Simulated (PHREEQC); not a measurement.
PHREEQC input (ion-association model, phreeqc.dat):

```
SOLUTION 1
  temp 50
  units mg/kgw
  pH 4.14
  pe 8.4
  Na 47.3
  K 0.434
  Ca 235
  Mg 88.3
  Cl 201
  S(6) 809 as SO4
  Cu(2) 0.571
END
```

Output:

```
Initial solution 1.

-----------------------------Solution composition------------------------------

	Elements           Molality       Moles

	Ca                5.863e-03   5.863e-03
	Cl                5.669e-03   5.669e-03
	Cu(2)             8.986e-06   8.986e-06
	K                 1.110e-05   1.110e-05
	Mg                3.632e-03   3.632e-03
	Na                2.057e-03   2.057e-03
	S(6)              8.421e-03   8.421e-03

----------------------------Description of solution----------------------------

                                       pH  =   4.140
                                       pe  =   8.400
    Specific Conductance (µS/cm,  50°C)  = 2950
                        Density (g/cm³)  =   0.98931
                               Volume (L)  =   1.01221
                        Activity of water  =   1.000
                 Ionic strength (mol/kgw)  =   2.821e-02
                       Mass of water (kg)  =   1.000e+00
                 Total alkalinity (eq/kg)  =  -1.276e-04
                       Temperature (°C)  =  50.00
                  Electrical balance (eq)  =  -1.308e-03
 Percent error, 100*(Cat-|An|)/(Cat+|An|)  =  -4.07
                               Iterations  =   5
                                  Total H  = 1.110126e+02
                                  Total O  = 5.553990e+01

----------------------------Distribution of species----------------------------

                                               Log       Log       Log    mole V
   Species          Molality    Activity  Molality  Activity     Gamma  cm³/mol

   H+              8.313e-05   7.244e-05    -4.080    -4.140    -0.060      0.00
   OH-             8.979e-10   7.553e-10    -9.047    -9.122    -0.075     -3.60
   H2O             5.551e+01   9.996e-01     1.744    -0.000     0.000     18.23
Ca            5.863e-03
   Ca+2            4.444e-03   2.353e-03    -2.352    -2.628    -0.276    -17.71
   CaSO4           1.418e-03   1.427e-03    -2.848    -2.845     0.003      8.19
   CaHSO4+         1.224e-06   1.036e-06    -5.912    -5.984    -0.072     (0)
   CaOH+           6.366e-12   5.389e-12   -11.196   -11.268    -0.072     (0)
Cl            5.669e-03
   Cl-             5.669e-03   4.779e-03    -2.246    -2.321    -0.074     18.39
   CuCl+           1.636e-07   1.382e-07    -6.786    -6.859    -0.073     -3.95
   CuCl2           4.522e-10   4.552e-10    -9.345    -9.342     0.003     52.33
   CuCl3-          1.375e-14   1.162e-14   -13.862   -13.935    -0.073     (0)
   CuCl4-2         9.059e-19   4.746e-19   -18.043   -18.324    -0.281     (0)
Cu(2)         8.986e-06
   Cu+2            6.451e-06   3.473e-06    -5.190    -5.459    -0.269    -26.65
   CuSO4           2.370e-06   2.385e-06    -5.625    -5.622     0.003     15.38
   CuCl+           1.636e-07   1.382e-07    -6.786    -6.859    -0.073     -3.95
   CuOH+           5.674e-10   4.792e-10    -9.246    -9.320    -0.073     (0)
   CuCl2           4.522e-10   4.552e-10    -9.345    -9.342     0.003     52.33
   Cu(OH)2         1.372e-11   1.381e-11   -10.863   -10.860     0.003     (0)
   Cu2(OH)2+2      1.932e-12   9.922e-13   -11.714   -12.003    -0.289     (0)
   CuCl3-          1.375e-14   1.162e-14   -13.862   -13.935    -0.073     (0)
   CuCl4-2         9.059e-19   4.746e-19   -18.043   -18.324    -0.281     (0)
   Cu(OH)3-        1.357e-20   1.149e-20   -19.868   -19.940    -0.072     (0)
   Cu(OH)4-2       6.157e-29   3.162e-29   -28.211   -28.500    -0.289     (0)
H(0)          9.300e-29
   H2              4.650e-29   4.680e-29   -28.333   -28.330     0.003     28.59
K             1.110e-05
   K+              1.078e-05   9.076e-06    -4.967    -5.042    -0.075      9.72
   KSO4-           3.207e-07   2.736e-07    -6.494    -6.563    -0.069     34.49
Mg            3.632e-03
   Mg+2            2.199e-03   1.184e-03    -2.658    -2.927    -0.269    -22.29
   MgSO4           1.433e-03   1.442e-03    -2.844    -2.841     0.003      6.53
   MgOH+           5.540e-10   4.760e-10    -9.257    -9.322    -0.066     (0)
Na            2.057e-03
   Na+             2.024e-03   1.719e-03    -2.694    -2.765    -0.071     -0.34
   NaSO4-          3.354e-05   2.862e-05    -4.474    -4.543    -0.069     13.61
   NaOH            1.290e-22   1.299e-22   -21.889   -21.887     0.003     (0)
O(0)          1.050e-28
   O2              5.251e-29   5.286e-29   -28.280   -28.277     0.003     31.92
S(6)          8.421e-03
   SO4-2           5.490e-03   2.869e-03    -2.260    -2.542    -0.282     16.71
   MgSO4           1.433e-03   1.442e-03    -2.844    -2.841     0.003      6.53
   CaSO4           1.418e-03   1.427e-03    -2.848    -2.845     0.003      8.19
   HSO4-           4.327e-05   3.663e-05    -4.364    -4.436    -0.072     41.42
   NaSO4-          3.354e-05   2.862e-05    -4.474    -4.543    -0.069     13.61
   CuSO4           2.370e-06   2.385e-06    -5.625    -5.622     0.003     15.38
   CaHSO4+         1.224e-06   1.036e-06    -5.912    -5.984    -0.072     (0)
   KSO4-           3.207e-07   2.736e-07    -6.494    -6.563    -0.069     34.49

------------------------------Saturation indices-------------------------------

  Phase               SI** log IAP   log K(323 K,   1 atm)

  Gypsum           -0.55     -5.17   -4.62  CaSO4:2H2O
  H2(g)           -25.19    -28.33   -3.14  H2
  H2O(g)           -0.92     -0.00    0.92  H2O
  Halite           -6.67     -5.09    1.59  NaCl
  O2(g)           -25.25    -28.28   -3.03  O2
  Sylvite          -8.38     -7.36    1.02  KCl

**For a gas, SI = log10(fugacity). Fugacity = pressure * phi / 1 atm.
  For ideal gases, phi = 1.
```

Precipitation was switched off in this run. Species that the database lacks are ignored. Away from 25 °C the constants follow the database's enthalpies or fits; those with neither stay at their 25 °C values. Rows of some solids may be left out of the saturation table. Solids whose constants lack an enthalpy keep their 25 °C log K in the table.
